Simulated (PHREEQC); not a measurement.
Solution (20 °C): 0.0012 mol ZnSO4 per kg of water. Closed to the air; pH follows from the charge balance.

Computed with PHREEQC (ion-association model, wateq4f.dat).

Give the saturation index SI = log(IAP/K) of Zincite(c) (ZnO), Zn(OH)2-e (Zn(OH)2), Goslarite (ZnSO4:7H2O), Zn(OH)2-a (Zn(OH)2), before anything precipitates. Which could form?

Zincite(c) -2.28; Zn(OH)2-e -2.37; Goslarite -4.19; Zn(OH)2-a -3.32. All of them are undersaturated. (pH 6.11.)

A positive SI says that a solid can form, not how fast.
